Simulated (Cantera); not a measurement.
Feed: 1 mol acetone, 0.41 mol NH₃, 1.4 mol N₂, at 1125 K and 150 Pa.

Cantera equilibrium calculation (NASA polynomials, part measured and part estimated; ideal gas, pure solids and liquids). Candidate condensed phases: C, C₆H₆, C₇H₈, C₈H₁₈, H₂O; 136 gas species. The feed counts by its element totals alone. The numbers say what is thermodynamically allowed, not how fast it happens.

Base state: H₂ 0.581, N₂ 0.258, CO 0.161, CH₄ 1.46e-5, HCN 1.19e-5 (mole fractions); condensed: C(graphite).

**Question.** What changes in the equilibrium state with this change: acetone replaced by C₂H₅OH?

**Answer.** 
| species | before | after |
|---|---|---|
| H₂ | 0.581 | 0.581 |
| N₂ | 0.258 | 0.258 |
| CO | 0.161 | 0.161 |
| CH₄ | 1.46e-5 | 1.46e-5 |
| HCN | 1.19e-5 | 1.19e-5 |
| C(graphite), mol | 2.00 | 1.000 |

**Question.** What changes in the equilibrium state with this change: temperature from 1125 K to 1625 K?

**Answer.** 
```json
[
 {"species": "H₂", "before": "0.581", "after": "0.580"},
 {"species": "N₂", "before": "0.258", "after": "0.257"},
 {"species": "CO", "before": "0.161", "after": "0.161"},
 {"species": "H", "before": "8.75e-7", "after": "0.00139"},
 {"species": "HCN", "before": "1.19e-5", "after": "0.000921"},
 {"species": "C₂H₂ (acetylene)", "before": "1.33e-8", "after": "2.06e-5"},
 {"species": "HNC", "before": "3.96e-8", "after": "2.26e-5"},
 {"species": "CH₄", "before": "1.46e-5", "after": "7.41e-7"},
 {"species": "C(graphite), mol", "before": "2.00", "after": "1.99"}
]
```
